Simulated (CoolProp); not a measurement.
The fluid at 354.76 K and 1.05 MPa is throttled through a valve to 0.597 MPa with no heat exchange. The same conditions are run with several fluids, on thermodynamics alone (safety and materials aside).

Computed with CoolProp (reference Helmholtz-energy equation of state of each fluid (CHF3 (R23): Penoncello 2003; R1123: Akasaka 2020; carbonyl sulfide: Lemmon 2006; R1132(E): Akasaka 2024; propane: Lemmon 2009)).

Question: Rank CHF3 (R23), R1123, carbonyl sulfide, R1132(E), propane by temperature change (K), highest first.

Answer: CHF3 (R23) (-3.6), R1123 (-3.9), R1132(E) (-4.6), propane (-5.1), carbonyl sulfide (-6.3)

| fluid | final density (kg/m³) |
|---|---|
| CHF3 (R23) | 14.7 |
| R1123 | 17.5 |
| carbonyl sulfide | 12.9 |
| R1132(E) | 13.7 |
| propane | 9.63 |
